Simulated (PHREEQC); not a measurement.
Dissolve 0.0015 mol/kgw NH4Br, 8.5e-05 mol/kgw K2SiO3 and 0.038 mol/kgw MgCl2 at 26 °C. Closed to the air; pH follows from the charge balance.

The numbers come from PHREEQC with the ion-association model, wateq4f.dat.

Problem. Give the saturation index SI = log(IAP/K) of Quartz (SiO2), Chalcedony (SiO2), SiO2(a) (SiO2), Brucite (Mg(OH)2), before anything precipitates. Which could form?

Solution. Quartz -0.11; Chalcedony -0.54; SiO2(a) -1.37; Brucite -1.89. All of them are undersaturated. (pH 8.36.)
